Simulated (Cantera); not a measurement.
Mixture: C2H4 : O2 : N2 = 1 : 4.62 : 17.4 (molar parts), equivalence ratio 0.65, at 14.0 bar, adiabatic and at constant volume. Ignition delay is the time to a rise of 400 K.

Model: GRI-Mech 3.0 (53 species, 325 reactions), integrated in Cantera. GRI-Mech 3.0 was tuned for natural gas; its chemistry of ethylene as a main component is partial and can be far from experiment. The pressure lies above the range GRI-Mech 3.0 was tuned for (to about 10 atm).

Problem. Predict: delay at 1323 K; delay at 1423 K; delay at 1523 K; delay at 1623 K; delay at 1723 K; delay at 1823 K; apparent activation energy between 1623 and 1823 K.

Solution. 
```json
{
 "delay at 1323 K": "73.7 µs",
 "delay at 1423 K": "12.5 µs",
 "delay at 1523 K": "4.42 µs",
 "delay at 1623 K": "2.39 µs",
 "delay at 1723 K": "1.54 µs",
 "delay at 1823 K": "1.08 µs",
 "apparent activation energy between 1623 and 1823 K": "97 kJ/mol"
}
```
